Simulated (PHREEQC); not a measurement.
PHREEQC input (ion-association model, phreeqc.dat):

```
SOLUTION 1
  temp 25
  units mg/kgw
  pH 2.69
  pe 9
  Na 128
  K 62.5
  Ca 641
  Mg 41.4
  Cl 270
  S(6) 1910 as SO4
  O(0) 1.28
  P 4.75 as PO4
  Si 78.1 as SiO2
  Br 0.6
END
```

Output (species under 1e-10 mol/kgw left out):

```
Initial solution 1.

-----------------------------Solution composition------------------------------

	Elements           Molality       Moles

	Br                7.509e-06   7.509e-06
	Ca                1.599e-02   1.599e-02
	Cl                7.616e-03   7.616e-03
	K                 1.598e-03   1.598e-03
	Mg                1.703e-03   1.703e-03
	Na                5.568e-03   5.568e-03
	O(0)              8.000e-05   8.000e-05
	P                 5.001e-05   5.001e-05
	S(6)              1.988e-02   1.988e-02
	Si                1.300e-03   1.300e-03

----------------------------Description of solution----------------------------

                                       pH  =   2.690
                                       pe  =   9.000
    Specific Conductance (µS/cm,  25°C)  = 4200
                        Density (g/cm³)  =   0.99993
                               Volume (L)  =   1.00326
                        Activity of water  =   0.999
                 Ionic strength (mol/kgw)  =   5.890e-02
                       Mass of water (kg)  =   1.000e+00
                 Total alkalinity (eq/kg)  =  -3.868e-03
                       Temperature (°C)  =  25.00
                  Electrical balance (eq)  =  -1.013e-03
 Percent error, 100*(Cat-|An|)/(Cat+|An|)  =  -1.48
                               Iterations  =  10
                                  Total H  = 1.110216e+02
                                  Total O  = 5.559123e+01

---------------------------------Redox couples---------------------------------

	Redox couple             pe  Eh (volts)

	O(-2)/O(0)          17.7322      1.0490

----------------------------Distribution of species----------------------------

                                               Log       Log       Log    mole V
   Species          Molality    Activity  Molality  Activity     Gamma  cm³/mol

   H+              2.410e-03   2.042e-03    -2.618    -2.690    -0.072      0.00
   H2O             5.551e+01   9.991e-01     1.744    -0.000     0.000     18.07
Br            7.509e-06
   Br-             7.509e-06   5.966e-06    -5.124    -5.224    -0.100     24.75
Ca            1.599e-02
   Ca+2            1.102e-02   4.987e-03    -1.958    -2.302    -0.344    -17.58
   CaSO4           4.889e-03   4.956e-03    -2.311    -2.305     0.006      7.50
   CaHSO4+         8.194e-05   6.651e-05    -4.087    -4.177    -0.091     (0)
   CaH2PO4+        4.601e-06   3.770e-06    -5.337    -5.424    -0.087     (0)
   CaHPO4          2.424e-09   2.457e-09    -8.616    -8.610     0.006     (0)
Cl            7.616e-03
   Cl-             7.616e-03   6.119e-03    -2.118    -2.213    -0.095     18.27
K             1.598e-03
   K+              1.539e-03   1.234e-03    -2.813    -2.909    -0.096      9.18
   KSO4-           5.915e-05   4.847e-05    -4.228    -4.315    -0.087     34.30
Mg            1.703e-03
   Mg+2            1.063e-03   4.945e-04    -2.973    -3.306    -0.332    -21.28
   MgSO4           6.391e-04   6.479e-04    -3.194    -3.189     0.006      5.84
   MgH2PO4+        5.811e-07   4.761e-07    -6.236    -6.322    -0.087     (0)
   MgHPO4          3.250e-10   3.294e-10    -9.488    -9.482     0.006     (0)
Na            5.568e-03
   Na+             5.417e-03   4.417e-03    -2.266    -2.355    -0.089     -1.19
   NaSO4-          1.510e-04   1.237e-04    -3.821    -3.908    -0.087     15.62
O(0)          8.000e-05
   O2              4.000e-05   4.055e-05    -4.398    -4.392     0.006     30.40
P             5.001e-05
   H2PO4-          3.606e-05   2.955e-05    -4.443    -4.529    -0.087     33.47
   H3PO4           8.763e-06   8.883e-06    -5.057    -5.051     0.006     47.41
   CaH2PO4+        4.601e-06   3.770e-06    -5.337    -5.424    -0.087     (0)
   MgH2PO4+        5.811e-07   4.761e-07    -6.236    -6.322    -0.087     (0)
   CaHPO4          2.424e-09   2.457e-09    -8.616    -8.610     0.006     (0)
   HPO4-2          2.030e-09   8.986e-10    -8.692    -9.046    -0.354      7.51
   MgHPO4          3.250e-10   3.294e-10    -9.488    -9.482     0.006     (0)
S(6)          1.988e-02
   SO4-2           1.270e-02   5.589e-03    -1.896    -2.253    -0.356     15.31
   CaSO4           4.889e-03   4.956e-03    -2.311    -2.305     0.006      7.50
   HSO4-           1.367e-03   1.109e-03    -2.864    -2.955    -0.091     40.47
   MgSO4           6.391e-04   6.479e-04    -3.194    -3.189     0.006      5.84
   NaSO4-          1.510e-04   1.237e-04    -3.821    -3.908    -0.087     15.62
   CaHSO4+         8.194e-05   6.651e-05    -4.087    -4.177    -0.091     (0)
   KSO4-           5.915e-05   4.847e-05    -4.228    -4.315    -0.087     34.30
Si            1.300e-03
   H4SiO4          1.300e-03   1.318e-03    -2.886    -2.880     0.006     52.08
   H3SiO4-         1.181e-10   9.515e-11    -9.928   -10.022    -0.094     28.17

------------------------------Saturation indices-------------------------------

  Phase               SI** log IAP   log K(298 K,   1 atm)

  Chalcedony        0.67     -2.88   -3.55  SiO2
  Chrysotile      -31.74      0.46   32.20  Mg3Si2O5(OH)4
  Gypsum            0.03     -4.56   -4.58  CaSO4:2H2O
  H2(g)           -23.43    -26.53   -3.10  H2
  H2O(g)           -1.50     -0.00    1.50  H2O
  Halite           -6.14     -4.57    1.57  NaCl
  Hydroxyapatite  -24.47    -27.89   -3.42  Ca5(PO4)3OH
  O2(g)            -1.50     -4.39   -2.89  O2
  Quartz            1.10     -2.88   -3.98  SiO2
  Sepiolite       -20.25     -4.49   15.76  Mg2Si3O7.5OH:3H2O
  Sepiolite(d)    -23.15     -4.49   18.66  Mg2Si3O7.5OH:3H2O
  SiO2(a)          -0.17     -2.88   -2.71  SiO2
  Sylvite          -6.02     -5.12    0.90  KCl
  Talc            -26.70     -5.30   21.40  Mg3Si4O10(OH)2

**For a gas, SI = log10(fugacity). Fugacity = pressure * phi / 1 atm.
  For ideal gases, phi = 1.
```

This is a speciation only: nothing precipitates in the calculation. The solution is supersaturated, for example in Quartz (slow to form), Chalcedony (slow to form), so a real one may precipitate; this is no full list. Rows of some solids may be left out of the saturation table.
